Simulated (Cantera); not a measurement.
What does this Cantera script print?

```python
import numpy as np
import cantera as ct

gas_names = """
    Electron C C+ C- CN CN+ CN- CO CO+ CO2 CO2+ C2 C2+ C2- CCN CNC C2N2 C2O C3 C3O2 C4 C4N2 C5 N N+ N-
    NCO NO NO+ NO2 NO2- NO3 NO3- N2 N2+ N2- N2O N2O+ O O+ O- O2 O2+ O2- O3
""".split()
cond_names = """
    C(gr)
""".split()


def load(file, names, dense=False):
    # The tables refer to 1 bar. Condensed volumes are neglected.
    table = {s.name: s for s in ct.Species.list_from_file(file)}
    out = []
    for n in names:
        d = dict(table[n].input_data)
        d["thermo"] = dict(d["thermo"], **{"reference-pressure": 1e5})
        if dense:
            d["equation-of-state"] = {"model": "constant-volume", "density": "1e6 g/cm^3"}
        out.append(ct.Species.from_dict(d))
    return out


gas = ct.Solution(thermo="ideal-gas", species=load("nasa_gas.yaml", gas_names))
cond = {s.name: ct.Solution(thermo="fixed-stoichiometry", species=[s], name=s.name)
        for s in load("nasa_condensed.yaml", cond_names, dense=True)}
atoms = {
    'C': {'C': 1},
    'CO2': {'C': 1, 'O': 2},
    'N2': {'N': 2},
}
top_T = {'C(gr)': 4500}  # K; cautious upper limits of use, not melting points


def equilibrate(T, P, feed):
    n = {}
    for name, mol in feed.items():
        for a, k in atoms[name].items():
            n[a] = n.get(a, 0.0) + k * mol
    gas.TPX = T, P, n
    mass = sum(n.values()) * gas.mean_molecular_weight
    gas.equilibrate("TP")
    valid = [c for c in cond.values() if c.min_temp <= T <= top_T.get(c.name, c.max_temp)]
    mix = ct.Mixture([(gas, mass / gas.mean_molecular_weight)] + [(c, 0.0) for c in valid])
    mix.T, mix.P = T, P
    mix.equilibrate("TP", solver="vcs", rtol=1e-11, max_steps=5000)
    return mix


results = []
feed = {'C': 1, 'CO2': 0.022, 'N2': 5.9}  # mol
P = 1000  # Pa
for T in [3000, 3250, 3500, 3750, 4000, 4250, 4500, 4750, 5000]:
    mix = equilibrate(T, P, feed)
    results.append((T, P, feed, dict(zip(mix.species_names, mix.species_moles))))

top = {s: max(r[3][s] / sum(r[3][g] for g in gas_names) for r in results) for s in gas_names}
cols = sorted((s for s in top if top[s] > 1e-06), key=lambda s: -top[s])[:9]
seen = [c for c in cond_names if any(r[3].get(c, 0) > 1e-12 for r in results)]
print("log10 of partial pressures in bar; condensed amounts in mol")
print(f"{'T/K':>10s}" + "".join(f"{s[:9]:>10s}" for s in cols + seen))
for T, P, feed, n in results:
    ng = sum(n[g] for g in gas_names)
    print(f"{T:10.4g}" + "".join(f"{np.log10(max(n[s] / ng * P / 1e5, 1e-99)):10.3f}" for s in cols)
          + "".join(f"{n.get(c, 0):10.4g}" for c in seen))
```

Result:

```
log10 of partial pressures in bar; condensed amounts in mol
       T/K        N2         N         C        CN        C3        C2        CO      C2N2        C5     C(gr)
      3000    -2.036    -5.874    -4.295    -3.505    -3.506    -4.499    -4.156    -5.061    -5.243   0.08722
      3250    -2.048    -5.233    -3.734    -3.328    -3.617    -4.197    -4.164    -5.441    -5.835         0
      3500    -2.060    -4.684    -3.338    -3.261    -3.968    -4.107    -4.173    -5.935    -6.765         0
      3750    -2.070    -4.208    -3.106    -3.312    -4.606    -4.252    -4.183    -6.583    -8.125         0
      4000    -2.077    -3.789    -2.996    -3.449    -5.444    -4.565    -4.191    -7.332    -9.779         0
      4250    -2.088    -3.422    -2.944    -3.617    -6.320    -4.932    -4.200    -8.088   -11.466         0
      4500    -2.109    -3.100    -2.922    -3.794    -7.171    -5.306    -4.213    -8.817   -13.085         0
      4750    -2.148    -2.822    -2.919    -3.980    -7.984    -5.676    -4.238    -9.522   -14.621         0
      5000    -2.214    -2.586    -2.933    -4.178    -8.763    -6.041    -4.293   -10.219   -16.083         0
```

Equilibrium computed with Cantera from the NASA thermochemical tables; the gas is ideal and each condensed phase is pure.
